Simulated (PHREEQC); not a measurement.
PHREEQC input (ion-association model, phreeqc.dat):

```
SOLUTION 1
  temp 25
  units mg/kgw
  pH 3.82
  pe 12.3
  Na 1340
  K 0.243
  Ca 209
  Mg 13.3
  Cl 833
  S(6) 2100 as SO4
  Mn(2) 32.4
END
```

Output (species under 1e-10 mol/kgw left out):

```
Initial solution 1.

-----------------------------Solution composition------------------------------

	Elements           Molality       Moles

	Ca                5.215e-03   5.215e-03
	Cl                2.350e-02   2.350e-02
	K                 6.215e-06   6.215e-06
	Mg                5.471e-04   5.471e-04
	Mn(2)             5.898e-04   5.898e-04
	Na                5.829e-02   5.829e-02
	S(6)              2.186e-02   2.186e-02

----------------------------Description of solution----------------------------

                                       pH  =   3.820
                                       pe  =  12.300
    Specific Conductance (µS/cm,  25°C)  = 6341
                        Density (g/cm³)  =   1.00094
                               Volume (L)  =   1.00359
                        Activity of water  =   0.998
                 Ionic strength (mol/kgw)  =   8.471e-02
                       Mass of water (kg)  =   1.000e+00
                 Total alkalinity (eq/kg)  =  -3.132e-04
                       Temperature (°C)  =  25.00
                  Electrical balance (eq)  =   4.092e-03
 Percent error, 100*(Cat-|An|)/(Cat+|An|)  =   3.25
                               Iterations  =   5
                                  Total H  = 1.110127e+02
                                  Total O  = 5.559366e+01

----------------------------Distribution of species----------------------------

                                               Log       Log       Log    mole V
   Species          Molality    Activity  Molality  Activity     Gamma  cm³/mol

   H+              1.819e-04   1.514e-04    -3.740    -3.820    -0.080      0.00
   H2O             5.551e+01   9.982e-01     1.744    -0.001     0.000     18.07
Ca            5.215e-03
   Ca+2            3.485e-03   1.427e-03    -2.458    -2.846    -0.388    -17.48
   CaSO4           1.727e-03   1.761e-03    -2.763    -2.754     0.008      7.50
   CaHSO4+         2.216e-06   1.752e-06    -5.654    -5.756    -0.102     (0)
Cl            2.350e-02
   Cl-             2.348e-02   1.828e-02    -1.629    -1.738    -0.109     18.32
   MnCl+           1.500e-05   1.191e-05    -4.824    -4.924    -0.100     -2.93
   MnCl2           9.316e-08   9.500e-08    -7.031    -7.022     0.008     85.89
   MnCl3-          6.027e-10   4.783e-10    -9.220    -9.320    -0.100     43.80
K             6.215e-06
   K+              5.933e-06   4.606e-06    -5.227    -5.337    -0.110      9.22
   KSO4-           2.814e-07   2.246e-07    -6.551    -6.649    -0.098     34.35
Mg            5.471e-04
   Mg+2            3.262e-04   1.384e-04    -3.487    -3.859    -0.372    -21.18
   MgSO4           2.209e-04   2.252e-04    -3.656    -3.647     0.008      5.84
Mn(2)         5.898e-04
   Mn+2            3.812e-04   1.599e-04    -3.419    -3.796    -0.377    -18.30
   MnSO4           1.935e-04   1.973e-04    -3.713    -3.705     0.008     22.54
   MnCl+           1.500e-05   1.191e-05    -4.824    -4.924    -0.100     -2.93
   MnCl2           9.316e-08   9.500e-08    -7.031    -7.022     0.008     85.89
   MnCl3-          6.027e-10   4.783e-10    -9.220    -9.320    -0.100     43.80
Na            5.829e-02
   Na+             5.634e-02   4.477e-02    -1.249    -1.349    -0.100     -1.12
   NaSO4-          1.951e-03   1.557e-03    -2.710    -2.808    -0.098     16.07
S(6)          2.186e-02
   SO4-2           1.764e-02   6.939e-03    -1.754    -2.159    -0.405     15.49
   NaSO4-          1.951e-03   1.557e-03    -2.710    -2.808    -0.098     16.07
   CaSO4           1.727e-03   1.761e-03    -2.763    -2.754     0.008      7.50
   MgSO4           2.209e-04   2.252e-04    -3.656    -3.647     0.008      5.84
   MnSO4           1.935e-04   1.973e-04    -3.713    -3.705     0.008     22.54
   HSO4-           1.292e-04   1.021e-04    -3.889    -3.991    -0.102     40.51
   CaHSO4+         2.216e-06   1.752e-06    -5.654    -5.756    -0.102     (0)
   KSO4-           2.814e-07   2.246e-07    -6.551    -6.649    -0.098     34.35

------------------------------Saturation indices-------------------------------

  Phase               SI** log IAP   log K(298 K,   1 atm)

  Gypsum           -0.42     -5.01   -4.58  CaSO4:2H2O
  H2(g)           -32.29    -35.39   -3.10  H2
  H2O(g)           -1.50     -0.00    1.50  H2O
  Halite           -4.66     -3.09    1.57  NaCl
  Hausmannite     -17.26     43.77   61.03  Mn3O4
  Manganite        -5.38     19.96   25.34  MnOOH
  O2(g)           -18.71    -21.60   -2.89  O2
  Pyrochroite     -11.36      3.84   15.20  Mn(OH)2
  Pyrolusite       -5.30     36.08   41.38  MnO2:H2O
  Sylvite          -7.97     -7.07    0.90  KCl

**For a gas, SI = log10(fugacity). Fugacity = pressure * phi / 1 atm.
  For ideal gases, phi = 1.
```

Precipitation was switched off in this run. Species that the database lacks are ignored. Rows of some solids may be left out of the saturation table.
